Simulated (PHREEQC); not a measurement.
Part of a PHREEQC output (ion-association model, phreeqc.dat) (species under 1e-09 mol/kgw left out):

```
Initial solution 1.

-----------------------------Solution composition------------------------------

	Elements           Molality       Moles

	Ca                6.700e-04   6.700e-04
	Cl                4.545e-02   4.545e-02
	Cu(2)             5.400e-05   5.400e-05

----------------------------Description of solution----------------------------

                                       pH  =   1.424      Charge balance
                                       pe  =   4.000
    Specific Conductance (µS/cm,  25°C)  = 16543
                        Density (g/cm³)  =   0.99791
                               Volume (L)  =   1.00378
                        Activity of water  =   0.998
                 Ionic strength (mol/kgw)  =   4.617e-02
                       Mass of water (kg)  =   1.000e+00
                 Total alkalinity (eq/kg)  =  -4.400e-02
                       Temperature (°C)  =  25.00
                  Electrical balance (eq)  =  -6.086e-18
 Percent error, 100*(Cat-|An|)/(Cat+|An|)  =  -0.00
                               Iterations  =  11
                                  Total H  = 1.110564e+02
                                  Total O  = 5.550622e+01

----------------------------Distribution of species----------------------------

                                               Log       Log       Log    mole V
   Species          Molality    Activity  Molality  Activity     Gamma  cm³/mol

   H+              4.400e-02   3.771e-02    -1.357    -1.424    -0.067      0.00
   H2O             5.551e+01   9.985e-01     1.744    -0.001     0.000     18.07
Ca            6.700e-04
   Ca+2            6.700e-04   3.234e-04    -3.174    -3.490    -0.316    -17.64
Cl            4.545e-02
   Cl-             4.544e-02   3.724e-02    -1.343    -1.429    -0.086     18.25
   CuCl+           3.056e-06   2.511e-06    -5.515    -5.600    -0.085      0.82
   CuCl2           4.968e-08   5.021e-08    -7.304    -7.299     0.005     31.02
Cu(2)         5.400e-05
   Cu+2            5.089e-05   2.505e-05    -4.293    -4.601    -0.308    -26.14
   CuCl+           3.056e-06   2.511e-06    -5.515    -5.600    -0.085      0.82
   CuCl2           4.968e-08   5.021e-08    -7.304    -7.299     0.005     31.02

------------------------------Saturation indices-------------------------------

  Phase               SI** log IAP   log K(298 K,   1 atm)

  H2(g)           -10.90    -14.00   -3.10  H2
  H2O(g)           -1.50     -0.00    1.50  H2O
  O2(g)           -61.49    -64.39   -2.89  O2

**For a gas, SI = log10(fugacity). Fugacity = pressure * phi / 1 atm.
  For ideal gases, phi = 1.
```

Problem. What share of the Cu does its main species hold, and what mean charge does dissolved Cu carry?

Solution. Cu+2 holds 94 % of the Cu; over all its species the charge per Cu is 1.94.

No solid was allowed to form. Rows of some solids may be left out of the saturation table. The pe isn't typed and stays at its default of 4, so the indices of metals, sulfur and redox gases mean little.
